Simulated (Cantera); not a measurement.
Source: NASA polynomial tables (part measured, part estimated), evaluated in Cantera. Values are per mole of reaction as written; species without (g) are pure solids or liquids, kept so even where they would boil at 1 bar.

3 Cl(g) + 4 NH3(g) = 3 NH4Cl + N(g), with ΔH° = -651.0 kJ and ΔS° = -828.0 J/K at 300 K.

Problem. How far is the shortcut ΔG° ≈ ΔH°(300 K) − T·ΔS°(300 K) from the full temperature-dependent value at 498, 548, 598, 648, 698, 748 K?

Solution. 
```csv
T (K),shortcut (kJ),full (kJ),difference (kJ),difference in log10 K
498,-238.7,-244.7,6.0,-0.63
548,-197.3,-207.0,9.8,-0.93
598,-155.9,-169.7,13.8,-1.21
648,-114.5,-132.7,18.2,-1.47
698,-73.1,-96.0,22.9,-1.71
748,-31.7,-59.6,27.9,-1.95
```
The shortcut ignores the heat-capacity change of the reaction.
